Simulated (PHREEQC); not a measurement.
PHREEQC input (ion-association model, phreeqc.dat):

```
SOLUTION 1
  temp 65
  units mmol/kgw
  pH 7 charge
  Li 1.1
END
```

Output (species under 1e-08 mol/kgw left out):

```
Initial solution 1.

-----------------------------Solution composition------------------------------

	Elements           Molality       Moles

	Li                1.100e-03   1.100e-03

----------------------------Description of solution----------------------------

                                       pH  =   9.925      Charge balance
                                       pe  =   4.000
    Specific Conductance (µS/cm,  65°C)  = 520
                        Density (g/cm³)  =   0.98058
                               Volume (L)  =   1.01983
                        Activity of water  =   1.000
                 Ionic strength (mol/kgw)  =   1.100e-03
                       Mass of water (kg)  =   1.000e+00
                 Total alkalinity (eq/kg)  =   1.100e-03
                       Temperature (°C)  =  65.00
                  Electrical balance (eq)  =  -2.899e-15
 Percent error, 100*(Cat-|An|)/(Cat+|An|)  =  -0.00
                               Iterations  =   6
                                  Total H  = 1.110135e+02
                                  Total O  = 5.550732e+01

----------------------------Distribution of species----------------------------

                                               Log       Log       Log    mole V
   Species          Molality    Activity  Molality  Activity     Gamma  cm³/mol

   OH-             1.100e-03   1.056e-03    -2.959    -2.976    -0.018     -4.08
   H2O             5.551e+01   1.000e+00     1.744    -0.000     0.000     18.37
Li            1.100e-03
   Li+             1.100e-03   1.057e-03    -2.959    -2.976    -0.017     -2.31

------------------------------Saturation indices-------------------------------

  Phase               SI** log IAP   log K(338 K,   1 atm)

  H2(g)           -28.01    -31.15   -3.14  H2
  H2O(g)           -0.61     -0.00    0.61  H2O
  O2(g)           -15.62    -18.69   -3.08  O2

**For a gas, SI = log10(fugacity). Fugacity = pressure * phi / 1 atm.
  For ideal gases, phi = 1.
```

This is a speciation only: nothing precipitates in the calculation. Constants without temperature data keep their 25 °C values here. Rows of some solids may be left out of the saturation table. The pe isn't typed and stays at its default of 4, so the indices of metals, sulfur and redox gases mean little. Solids whose constants lack an enthalpy keep their 25 °C log K in the table.
